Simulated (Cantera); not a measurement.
Standard-state values (1 bar) from the NASA 1993 polynomials, evaluated with Cantera. Values are per mole of reaction as written; species without (g) are pure solids or liquids, kept so even where they would boil at 1 bar. VO: taken at fixed stoichiometry.

Q: Between 575 and 975 K, where is each reaction favourable under standard conditions?
- 2 VO + 2 H2O(g) → V2O4 + 2 H2(g)
- 2 VO2(g) + H2O(g) → H2O2(g) + V2O3
- 6 VO2(g) → O3(g) + 3 V2O3

A: 
- 2 VO + 2 H2O(g) → V2O4 + 2 H2(g): ΔG° is -36 kJ at 575 K and -20 kJ at 975 K; it stays negative (K > 1). ΔH° is -55 kJ and ΔS° -36 J/K at 975 K.
- 2 VO2(g) + H2O(g) → H2O2(g) + V2O3: ΔG° is -429 kJ at 575 K and -288 kJ at 975 K; it stays negative (K > 1). ΔH° is -621 kJ and ΔS° -342 J/K at 975 K.
- 6 VO2(g) → O3(g) + 3 V2O3: ΔG° is -1521 kJ at 575 K and -1140 kJ at 975 K; it stays negative (K > 1). ΔH° is -2038 kJ and ΔS° -921 J/K at 975 K.
